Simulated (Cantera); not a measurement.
Charge: 1 mol SiH2Cl2, a varied amount of C2H4, 1.6 mol H2, equilibrated at 10.0 Torr.

These are equilibrium values from Cantera (NASA tables, ideal gas, pure condensed phases), not measurements of a reactor. Candidate condensed phases: C, C6H6, C7H8, C8H18, Si, SiC; 109 gas species. Mutual solubility and eutectic melting of coexisting phases are not modelled. The tables' values for SiCl3 are old estimates. The numbers say what is thermodynamically allowed, not how fast it happens.

**Question.** What condenses at these points (T in °C, n(C2H4) in mol): (1600, 0.6); (1450, 0.31); (1150, 1); (1825, 0.89); (1150, 0.16); (1825, 1.2)?

**Answer.** 
| T (°C) | n(C2H4) in mol | condensed phases | Si condensed (%) |
|---|---|---|---|
| 1600 | 0.6 | C + SiC | 89.6 |
| 1450 | 0.31 | SiC | 62.0 |
| 1150 | 1 | C + SiC | 97.7 |
| 1825 | 0.89 | C + SiC | 85.5 |
| 1150 | 0.16 | Si + SiC | 38.9 |
| 1825 | 1.2 | C + SiC | 87.0 |
